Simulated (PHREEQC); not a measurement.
Predominance of As at 25 °C: total As 0.0002 mol/kgw, C(4) 0.00013, in an inert sodium salt; pH is set by adding NaOH or an inert acid, and the ionic strength runs from 0.011 to 0.15 mol/kgw over the map. No CO2 enters from the air. The second axis is pe, inside the stability field of water, with full redox equilibrium; C(-4) is shut off. Only these solids could form: Arsenolite, As_native.  Each point names the form that holds most of the As.

Model: ion-association model, wateq4f.dat, run in PHREEQC.

Task: Which form predominates at each of these points? (1) pH 10, pe 8 (Eh 0.47 V); (2) pH 5, pe 12.5 (Eh 0.74 V); (3) pH 13, pe 3.5 (Eh 0.21 V); (4) pH 5, pe 0.5 (Eh 0.03 V).

Result: (1) HAsO4-2; (2) H2AsO4-; (3) AsO4-3; (4) H3AsO3 (aq).

Phases and species missing from the database can't appear, and slow reactions may keep a real system off this map.
